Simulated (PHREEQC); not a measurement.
Part of a PHREEQC output (ion-association model, wateq4f.dat) (species under 1e-09 mol/kgw left out):

```
Initial solution 1.

-----------------------------Solution composition------------------------------

	Elements           Molality       Moles

	Cl                5.600e-03   5.600e-03
	F                 3.200e-04   3.200e-04
	Mg                2.800e-03   2.800e-03
	Na                3.200e-04   3.200e-04

----------------------------Description of solution----------------------------

                                       pH  =   6.949      Charge balance
                                       pe  =   4.000
                        Activity of water  =   1.000
                 Ionic strength (mol/kgw)  =   8.648e-03
                       Mass of water (kg)  =   1.000e+00
                 Total alkalinity (eq/kg)  =   1.070e-17
                       Temperature (°C)  =  25.00
                  Electrical balance (eq)  =   9.816e-13
 Percent error, 100*(Cat-|An|)/(Cat+|An|)  =   0.00
                               Iterations  =   4
                                  Total H  = 1.110124e+02
                                  Total O  = 5.550622e+01

----------------------------Distribution of species----------------------------

                                               Log       Log       Log    mole V
   Species          Molality    Activity  Molality  Activity     Gamma  cm³/mol

   H+              1.225e-07   1.124e-07    -6.912    -6.949    -0.037      0.00
   OH-             9.828e-08   8.905e-08    -7.008    -7.050    -0.043     (0)
   H2O             5.551e+01   9.998e-01     1.744    -0.000     0.000     18.07
Cl            5.600e-03
   Cl-             5.600e-03   5.075e-03    -2.252    -2.295    -0.043     (0)
F             3.200e-04
   F-              2.842e-04   2.575e-04    -3.546    -3.589    -0.043     (0)
   MgF+            3.575e-05   3.248e-05    -4.447    -4.488    -0.042     (0)
   HF              4.332e-08   4.340e-08    -7.363    -7.362     0.001     (0)
   NaF             4.299e-08   4.307e-08    -7.367    -7.366     0.001     (0)
Mg            2.800e-03
   Mg+2            2.764e-03   1.909e-03    -2.558    -2.719    -0.161     (0)
   MgF+            3.575e-05   3.248e-05    -4.447    -4.488    -0.042     (0)
   MgOH+           6.754e-08   6.166e-08    -7.170    -7.210    -0.040     (0)
Na            3.200e-04
   Na+             3.200e-04   2.907e-04    -3.495    -3.537    -0.042     (0)
   NaF             4.299e-08   4.307e-08    -7.367    -7.366     0.001     (0)

------------------------------Saturation indices-------------------------------

  Phase               SI** log IAP   log K(298 K,   1 atm)

  Brucite          -5.66     11.18   16.84  Mg(OH)2
  H2(g)           -21.90    -25.05   -3.15  H2
  H2O(g)           -1.51     -0.00    1.51  H2O
  Halite           -7.41     -5.83    1.58  NaCl
  O2(g)           -39.39    -42.28   -2.89  O2

**For a gas, SI = log10(fugacity). Fugacity = pressure * phi / 1 atm.
  For ideal gases, phi = 1.
```

### Question
What share of the F does its main species hold, and what mean charge does dissolved F carry?

### Answer
F- holds 89 % of the F; over all its species the charge per F is -0.78.

No solid was allowed to form. Complexes and solids missing from the database can't appear. Rows of some solids may be left out of the saturation table. The pe isn't typed and stays at its default of 4, so the indices of metals, sulfur and redox gases mean little.
